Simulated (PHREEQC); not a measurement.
0.046 g of hydrous ferric oxide (600 m²/g; 0.2 weak and 0.005 strong sites per Fe, Dzombak-Morel constants, diffuse double layer) in 1 kg of water with 0.05 mol/kgw of an inert sodium salt and 2e-06 mol/kgw MgCl2 and 2.5e-06 mol/kgw CdCl2, at 25 °C; the pH is set by adding NaOH or the inert anion's acid. Oxygen alone is held at its pressure in air (log pO2 = -0.68). The system is closed to CO2. No solid was allowed to form.

Base run: PHREEQC, ion-association model, wateq4f.dat. Each further column changes one thing. The table gives Cd sorbed (%).

| pH | base | no electrostatic term (-no_edl) | background salt from 0.05 to 0.005 mol/kgw | oxide from 0.046 to 0.23 g/kgw | 2.3e-05 mol/kgw SrCl2 added |
|---|---|---|---|---|---|
| 3 | 0.0 | 0.0 | 0.0 | 0.0 | 0.0 |
| 4 | 0.0 | 0.0 | 0.0 | 0.0 | 0.0 |
| 5 | 0.1 | ? | 0.1 | ? | 0.1 |
| 6 | 4.6 | ? | 4.7 | ? | 4.6 |
| 7 | 57.9 | 78.0 | 61.8 | 92.6 | 57.7 |
| 8 | 97.1 | ? | ? | 99.9 | ? |
| 9 | 99.9 | 99.6 | 100.0 | 100.0 | 99.8 |
| 10 | 100.0 | 99.6 | 100.0 | 100.0 | 100.0 |
| 11 | 100.0 | 95.3 | 100.0 | 100.0 | 100.0 |

**Question.** Complete the blanks.

**Answer.** 
- 5, no electrostatic term (-no_edl): 0.2
- 5, oxide from 0.046 to 0.23 g/kgw: 0.4
- 6, no electrostatic term (-no_edl): 13.1
- 6, oxide from 0.046 to 0.23 g/kgw: 19.5
- 8, no electrostatic term (-no_edl): 97.8
- 8, background salt from 0.05 to 0.005 mol/kgw: 98.0
- 8, 2.3e-05 mol/kgw SrCl2 added: 96.4

The oxide is taken as insoluble; below pH 4 it would dissolve.
